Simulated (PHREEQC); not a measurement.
## Brine

Dissolve 160 mmol/kgw NaCl, 2.5 mmol/kgw Na2SO4 and 0.0018 mmol/kgw H4SiO4 at 25 °C. Closed to the air; pH follows from the charge balance.

Model: Pitzer model, pitzer.dat, run in PHREEQC.

**Question.** Give the saturation index SI = log(IAP/K) of Mirabilite (Na2SO4:10H2O), Thenardite (Na2SO4), Halite (NaCl), SiO2(a) (SiO2), before anything precipitates. Which could form?

**Answer.** Mirabilite -3.81; Thenardite -4.73; Halite -3.42; SiO2(a) -3.07. All of them are undersaturated. (pH 6.98.)
